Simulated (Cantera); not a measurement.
A perfectly stirred reactor is fed with C₂H₆ : O₂ : N₂ = 1 : 2.92 : 11 (molar parts), equivalence ratio 1.2, at 0.250 bar; it is adiabatic with a 525 K inlet, and is followed from long to short residence time, starting on the burning branch (τ in s: 0.064, 0.019, 0.0058, 0.0017, 0.00053, 0.00016, 4.8e-05, 1.4e-05, 4.3e-06).

Computed with Cantera and GRI-Mech 3.0 (53 species, 325 reactions).

Question: What does this change do: 0.53 parts H2O added?

Answer: 
```
quantity                                                                        before                                 after
------------------------------------------------  ------------------------------------  ------------------------------------
blow-out, bracketed by the residence times tried  burning at 0.530 ms, out at 0.160 ms  burning at 0.530 ms, out at 0.160 ms
x(C₂H₆) at τ = 64.0 ms                                                         7.46e-7                               8.57e-7
x(O₂) at τ = 64.0 ms                                                           0.00325                               0.00293
x(CO) at τ = 64.0 ms                                                            0.0559                                0.0510
x(NO) at τ = 64.0 ms                                                          0.000714                              0.000543
x(C₂H₄) at τ = 64.0 ms                                                         7.93e-7                               9.79e-7
x(C₂H₆) at τ = 0.530 ms                                                        8.44e-5                               9.50e-5
x(O₂) at τ = 0.530 ms                                                           0.0129                                0.0130
x(CO) at τ = 0.530 ms                                                           0.0653                                0.0610
x(NO) at τ = 0.530 ms                                                         0.000134                              0.000107
x(C₂H₄) at τ = 0.530 ms                                                        4.51e-5                               5.35e-5
```

Question: What does this change do: O2 2.92 to 4.3 parts?

Answer: 
```
quantity                                                                        before                                after
------------------------------------------------  ------------------------------------  -----------------------------------
blow-out, bracketed by the residence times tried  burning at 0.530 ms, out at 0.160 ms  burning at 0.160 ms, out at 48.0 µs
x(C₂H₆) at τ = 64.0 ms                                                         7.46e-7                              3.57e-7
x(O₂) at τ = 64.0 ms                                                           0.00325                               0.0529
x(CO) at τ = 64.0 ms                                                            0.0559                               0.0212
x(NO) at τ = 64.0 ms                                                          0.000714                              0.00424
x(C₂H₄) at τ = 64.0 ms                                                         7.93e-7                              4.85e-7
x(C₂H₆) at τ = 0.530 ms                                                        8.44e-5                              4.31e-5
x(O₂) at τ = 0.530 ms                                                           0.0129                               0.0660
x(CO) at τ = 0.530 ms                                                           0.0653                               0.0406
x(NO) at τ = 0.530 ms                                                         0.000134                              4.34e-5
x(C₂H₄) at τ = 0.530 ms                                                        4.51e-5                              1.77e-5
```
